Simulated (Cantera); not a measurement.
Charge: 1 mol CHF3, 1.8 mol F2, 0.56 mol H2, held at 34.0 Pa.

Equilibrium computed with Cantera from the NASA thermochemical tables; the gas is ideal and each condensed phase is pure. Candidate condensed phases: C, C6H6, C7H8, C8H18; 95 gas species. Condensed phases not in the tables: fluorocarbon polymer. Gases not in the tables: C2F6 and larger saturated fluorocarbons. The numbers say what is thermodynamically allowed, not how fast it happens. All values below are at 773 K.

Base state: HF 0.612, CF4 0.289, F 0.0587, F2 0.0400 (mole fractions); condensed: gas only.

Task: What changes in the equilibrium state with this change: H2 from 0.56 to 7.1 mol?

Result: 
| species | before | after |
|---|---|---|
| HF | 0.612 | 0.606 |
| H2 | <1e-9 | 0.394 |
| CH4 | <1e-9 | 0.000112 |
| CF4 | 0.289 | <1e-9 |
| F | 0.0587 | <1e-9 |
| F2 | 0.0400 | <1e-9 |
| C(graphite), mol | 0 | 0.999 |

Task: What changes in the equilibrium state with this change: F2 from 1.8 to 0.28 mol?

Result: 
```json
[
 {"species": "HF", "before": "0.612", "after": "0.855"},
 {"species": "CF4", "before": "0.289", "after": "0.145"},
 {"species": "F", "before": "0.0587", "after": "<1e-9"},
 {"species": "F2", "before": "0.0400", "after": "<1e-9"},
 {"species": "C(graphite), mol", "before": "0", "after": "0.640"}
]
```
